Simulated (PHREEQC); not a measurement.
Dissolve 0.041 mol/kgw Na2CO3 at 25 °C. Closed to the air; pH follows from the charge balance.

Computed with PHREEQC (ion-association model, wateq4f.dat).

### Question
Give the saturation index SI = log(IAP/K) of Natron (Na2CO3:10H2O), Nahcolite (NaHCO3), before anything precipitates. Which could form?

### Answer
Natron -3.22; Nahcolite -3.55. All of them are undersaturated. (pH 11.17.)
